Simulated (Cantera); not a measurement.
An adiabatic, constant-volume homogeneous reactor starts with CH₃OH : O₂ : N₂ : H₂O = 1 : 2.31 : 17.3 : 1.7 (molar parts), at 1700 K and 750 Torr. Integrator tolerance rtol = 1e-08.

Detailed kinetics in Cantera: GRI-Mech 3.0 (53 species, 325 reactions). GRI-Mech 3.0 was tuned for natural gas; its chemistry of methanol as a main component is partial and can be far from experiment.

Question: What does this change do: pressure from 750 Torr to 2180 Torr?

Answer: 
| quantity | before | after |
|---|---|---|
| time of steepest temperature rise | 47.8 µs | 18.1 µs |
| temperature at 1.00 s | 2477 K | 2512 K |
| equilibrium temperature | 2477 K | 2512 K |
| x(CH₃OH) at 1.00 s | <1e-12 (gas-phase equilibrium <1e-12) | <1e-12 (gas-phase equilibrium <1e-12) |
| x(O₂) at 1.00 s | 0.0326 (gas-phase equilibrium 0.0326) | 0.0317 (gas-phase equilibrium 0.0317) |
| x(H₂O) at 1.00 s | 0.152 (gas-phase equilibrium 0.152) | 0.154 (gas-phase equilibrium 0.154) |
| x(H₂O₂) at 1.00 s | 2.25e-7 (gas-phase equilibrium 2.25e-7) | 4.17e-7 (gas-phase equilibrium 4.17e-7) |
| x(CH₂O) at 1.00 s | 1.24e-11 (gas-phase equilibrium 1.24e-11) | 1.93e-11 (gas-phase equilibrium 1.93e-11) |
| x(H) at 1.00 s | 0.00113 (gas-phase equilibrium 0.00113) | 0.000652 (gas-phase equilibrium 0.000652) |

Question: What does this change do: initial temperature 1700 to 1225 K?

Answer: 
```
quantity                                                              before                                    after
---------------------------------  -----------------------------------------  ---------------------------------------
time of steepest temperature rise                                    47.8 µs                                  6.95 ms
temperature at 1.00 s                                                 2477 K                                   2165 K
equilibrium temperature                                               2477 K                                   2165 K
x(CH₃OH) at 1.00 s                     <1e-12 (gas-phase equilibrium <1e-12)    <1e-12 (gas-phase equilibrium <1e-12)
x(O₂) at 1.00 s                        0.0326 (gas-phase equilibrium 0.0326)    0.0331 (gas-phase equilibrium 0.0330)
x(H₂O) at 1.00 s                         0.152 (gas-phase equilibrium 0.152)      0.160 (gas-phase equilibrium 0.160)
x(H₂O₂) at 1.00 s                    2.25e-7 (gas-phase equilibrium 2.25e-7)  1.20e-7 (gas-phase equilibrium 1.20e-7)
x(CH₂O) at 1.00 s                  1.24e-11 (gas-phase equilibrium 1.24e-11)    <1e-12 (gas-phase equilibrium <1e-12)
x(H) at 1.00 s                       0.00113 (gas-phase equilibrium 0.00113)  8.45e-5 (gas-phase equilibrium 8.44e-5)
```
